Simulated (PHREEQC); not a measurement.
Part of a PHREEQC output (ion-association model, wateq4f.dat) (species under 1e-09 mol/kgw left out):

```
Initial solution 1.

-----------------------------Solution composition------------------------------

	Elements           Molality       Moles

	Cd                8.200e-03   8.200e-03
	Cl                1.696e-02   1.696e-02
	Ni                2.800e-04   2.800e-04

----------------------------Description of solution----------------------------

                                       pH  =   5.931      Charge balance
                                       pe  =   4.000
                        Activity of water  =   1.000
                 Ionic strength (mol/kgw)  =   1.814e-02
                       Mass of water (kg)  =   1.000e+00
                 Total alkalinity (eq/kg)  =   9.183e-14
                       Temperature (°C)  =  25.00
                  Electrical balance (eq)  =   1.183e-11
 Percent error, 100*(Cat-|An|)/(Cat+|An|)  =   0.00
                               Iterations  =   4
                                  Total H  = 1.110124e+02
                                  Total O  = 5.550622e+01

----------------------------Distribution of species----------------------------

                                               Log       Log       Log    mole V
   Species          Molality    Activity  Molality  Activity     Gamma  cm³/mol

   H+              1.312e-06   1.172e-06    -5.882    -5.931    -0.049      0.00
   OH-             9.792e-09   8.538e-09    -8.009    -8.069    -0.059     (0)
   H2O             5.551e+01   9.996e-01     1.744    -0.000     0.000     18.07
Cd            8.200e-03
   Cd+2            4.628e-03   2.719e-03    -2.335    -2.566    -0.231     (0)
   CdCl+           3.425e-03   2.999e-03    -2.465    -2.523    -0.058     (0)
   CdCl2           1.438e-04   1.444e-04    -3.842    -3.840     0.002     (0)
   CdCl3-          1.202e-06   1.052e-06    -5.920    -5.978    -0.058     (0)
   CdOHCl          1.052e-06   1.056e-06    -5.978    -5.976     0.002     (0)
   CdOH+           2.203e-07   1.929e-07    -6.657    -6.715    -0.058     (0)
   Cd2OH+3         8.502e-09   2.568e-09    -8.070    -8.590    -0.520     (0)
Cl            1.696e-02
   Cl-             1.324e-02   1.155e-02    -1.878    -1.937    -0.059     (0)
   CdCl+           3.425e-03   2.999e-03    -2.465    -2.523    -0.058     (0)
   CdCl2           1.438e-04   1.444e-04    -3.842    -3.840     0.002     (0)
   NiCl+           5.342e-06   4.677e-06    -5.272    -5.330    -0.058     (0)
   CdCl3-          1.202e-06   1.052e-06    -5.920    -5.978    -0.058     (0)
   CdOHCl          1.052e-06   1.056e-06    -5.978    -5.976     0.002     (0)
   NiCl2           1.953e-07   1.961e-07    -6.709    -6.707     0.002     (0)
Ni            2.800e-04
   Ni+2            2.744e-04   1.612e-04    -3.562    -3.793    -0.231     (0)
   NiCl+           5.342e-06   4.677e-06    -5.272    -5.330    -0.058     (0)
   NiCl2           1.953e-07   1.961e-07    -6.709    -6.707     0.002     (0)
   NiOH+           2.168e-08   1.898e-08    -7.664    -7.722    -0.058     (0)

------------------------------Saturation indices-------------------------------

  Phase               SI** log IAP   log K(298 K,   1 atm)

  Bunsenite        -4.38      8.07   12.45  NiO
  Cd(gamma)       -24.16    -10.57   13.59  Cd
  Cd(OH)2          -4.35      9.30   13.65  Cd(OH)2
  Cd(OH)2(a)       -4.43      9.30   13.73  Cd(OH)2
  CdCl2            -5.76     -6.44   -0.68  CdCl2
  CdCl2:2.5H2O     -4.50     -6.44   -1.94  CdCl2:2.5H2O
  CdCl2:H2O        -4.73     -6.44   -1.71  CdCl2:H2O
  CdMetal         -24.06    -10.57   13.49  Cd
  CdOHCl           -2.09      1.43    3.52  CdOHCl
  H2(g)           -19.86    -23.01   -3.15  H2
  H2O(g)           -1.51     -0.00    1.51  H2O
  Monteponite      -4.47      9.30   13.77  CdO
  Ni(OH)2          -2.73      8.07   10.80  Ni(OH)2
  O2(g)           -43.46    -46.36   -2.89  O2

**For a gas, SI = log10(fugacity). Fugacity = pressure * phi / 1 atm.
  For ideal gases, phi = 1.
```

Question: What share of the Cd does its main species hold, and what mean charge does dissolved Cd carry?

Answer: Cd+2 holds 56 % of the Cd; over all its species the charge per Cd is 1.55.

This is a speciation only: nothing precipitates in the calculation. Rows of some solids may be left out of the saturation table. The pe isn't typed and stays at its default of 4, so the indices of metals, sulfur and redox gases mean little.
